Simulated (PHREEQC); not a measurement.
A solution holds 0.025 mol/kgw NaHCO3, at 25 °C. Closed to the air; pH follows from the charge balance.

The numbers come from PHREEQC with the ion-association model, wateq4f.dat.

**Question.** Give the saturation index SI = log(IAP/K) of Nahcolite (NaHCO3), Natron (Na2CO3:10H2O), before anything precipitates. Which could form?

**Answer.** Nahcolite -2.81; Natron -5.88. All of them are undersaturated. (pH 8.16.)
